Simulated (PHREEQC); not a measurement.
1 mol of Quartz (SiO2) reacts with 1 kg of water at 80 °C by the database's rate law, with 1.9 m² per mol, salt factor 1. O2 is buffered at 0.21 atm. No CO2 enters from the air. Nothing may precipitate in this run.

The numbers come from PHREEQC with the ion-association model, phreeqc.dat.

```
time (s)          pH  dissolved Si (mol/kgw)  SI of Quartz
--------  ----------  ----------------------  ------------
500000          6.29                 5.48e-6         -1.97
792000          6.29                 8.65e-6         -1.77
1260000         6.29                 1.37e-5         -1.57
1990000         6.28                 2.14e-5         -1.37
3150000         6.28                 3.35e-5         -1.18
5000000         6.27                 5.22e-5         -0.99
7920000         6.26                 8.01e-5         -0.80
1.26e7    (withheld)                0.000121         -0.62
1.99e7    (withheld)                0.000178         -0.45
3.15e7          6.20                0.000251         -0.30
5.00e7    (withheld)                0.000335         -0.18
7.92e7          6.15                0.000416         -0.09
1.26e8          6.14                0.000473         -0.03
1.99e8          6.13                0.000499         -0.01
3.15e8          6.13                0.000505          0.00
5.00e8          6.13                0.000505          0.00
```

### Question
Fill in the missing entries.

### Answer

- 1.26e7, pH: 6.24
- 1.99e7, pH: 6.22
- 5.00e7, pH: 6.17

Complexes and solids missing from the database can't appear. Constants without temperature data keep their 25 °C values here.
